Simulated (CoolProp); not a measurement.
The fluid at 293.15 K and 0.126 MPa flows at 2.5 m/s in a round tube of 10 mm bore and 1.5 µm roughness, fully developed (64/Re and Nu = 3.66 if laminar; Colebrook and Gnielinski if turbulent). The same conditions are run with several fluids, on thermodynamics alone (safety and materials aside).

The numbers come from the reference Helmholtz-energy equation of state of each fluid (methane: Setzmann 1991; CF4 (R14): Platzer 1990; R1234yf: Lemmon 2022; propylene: Lemmon 2013) in CoolProp. The equations of Platzer and Polt are older, rougher fits.

Q: Rank methane, CF4 (R14), R1234yf, propylene by Reynolds number, highest first.

A: R1234yf (12500), CF4 (R14) (6720), propylene (6590), methane (1880)

```csv
fluid,Darcy friction factor,pressure drop (Pa/m),heat-transfer coefficient (W/(m² K)),mass flow (kg/h)
methane,0.0340,8.83,12.2,0.588
CF4 (R14),0.0346,49.4,33.9,3.23
R1234yf,0.0294,55.8,51.2,4.29
propylene,0.0348,24.1,36.1,1.57
```

Transport values come from each fluid's own correlations; those of CF4 (R14), R1234yf, propylene are estimates that may be off by 10 % or more.
